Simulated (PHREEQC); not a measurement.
1.6 mol of Quartz (SiO2) reacts with 1 kg of water holding 0.00063 mol/kgw KCl at 40 °C by the database's rate law, with 0.51 m² per mol, salt factor 1. O2 is buffered at 0.21 atm. No CO2 enters from the air. Precipitation was switched off in this run.

Computed with PHREEQC (ion-association model, phreeqc.dat).

Predict dissolved Si (mol/kgw), SI of Quartz at time (s) = 400000, 1000000, 1.00e7, 6.34e7, 1.00e8.


```
time (s)  dissolved Si (mol/kgw)  SI of Quartz
--------  ----------------------  ------------
400000                   3.77e-8         -3.65
1000000                  9.43e-8         -3.26
1.00e7                   9.41e-7         -2.26
6.34e7                   5.88e-6         -1.46
1.00e8                   9.17e-6         -1.27
```

Complexes and solids missing from the database can't appear. Away from 25 °C the constants follow the database's enthalpies or fits; those with neither stay at their 25 °C values.
